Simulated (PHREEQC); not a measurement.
Solution (25 °C): 1.5 mmol/kgw HCl, 84 mmol/kgw H3BO3 and 96 mmol/kgw NaCl. Closed to the air; pH follows from the charge balance.

All values are PHREEQC results (Pitzer model, pitzer.dat), not measurements.

```csv
quantity,before,after
pH,2.91,5.05
B(OH)4- (mol/kgw),5.46e-8,7.58e-6
B3O3(OH)4- (mol/kgw),2.28e-8,3.17e-6
"SI of Boric_acid,s (B(OH)3)",-1.05,-1.05
SI of Halite (NaCl),-3.83,-3.83
```

Problem. What was changed between the two runs?
A) HCl from 0.0015 to 0.00015 mol/kgw
B) 0.0078 mol/kgw BaCl2 added
C) HCl left out
D) NaCl from 0.096 to 0.0192 mol/kgw
E) NaCl from 0.096 to 0.96 mol/kgw

Solution. C, HCl left out

No solid was allowed to form.
